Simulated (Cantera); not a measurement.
# Stirred combustor or abatement burner

A perfectly stirred reactor is fed with 4.54 % C2H4, 20.0 % O2, 75.4 % N2, equivalence ratio 0.68, at 100000 Pa; it is adiabatic with a 775 K inlet, and is followed from long to short residence time, starting on the burning branch (τ in s: 0.11, 0.032, 0.0096, 0.0029, 0.00087, 0.00026, 7.8e-05, 2.3e-05, 7e-06).

Cantera simulation using GRI-Mech 3.0 (53 species, 325 reactions); the numbers are that mechanism's predictions, not measurements. GRI-Mech 3.0 was tuned for natural gas; its chemistry of ethylene as a main component is partial and can be far from experiment.

```tsv
τ (s)	T (K)	x C2H4	x O2	x N2O	x CH2	x C2H2	x HCO
0.11	2281	7.61e-7	0.0623	4.75e-7	2.36e-8	4.34e-7	1.11e-8
0.032	2273	2.28e-6	0.0636	4.72e-7	7.59e-8	1.16e-6	3.91e-8
0.0096	2244	5.80e-6	0.0648	4.50e-7	2.14e-7	2.35e-6	1.39e-7
0.0029	2182	1.32e-5	0.0665	3.93e-7	5.30e-7	4.00e-6	4.93e-7
0.00087	2091	3.08e-5	0.0687	3.20e-7	1.23e-6	7.09e-6	1.71e-6
0.00026	1980	8.14e-5	0.0718	2.61e-7	2.94e-6	1.48e-5	5.74e-6
7.8e-5	1859	0.000271	0.0782	2.13e-7	7.92e-6	4.12e-5	1.93e-5
2.3e-5	1673	0.00209	0.100	9.77e-8	3.06e-5	0.000306	7.39e-5
7.0e-6	775	0.0454	0.200	<1e-12	<1e-12	<1e-12	<1e-12
```
x: mole fraction; the columns are a selection and need not sum to one.
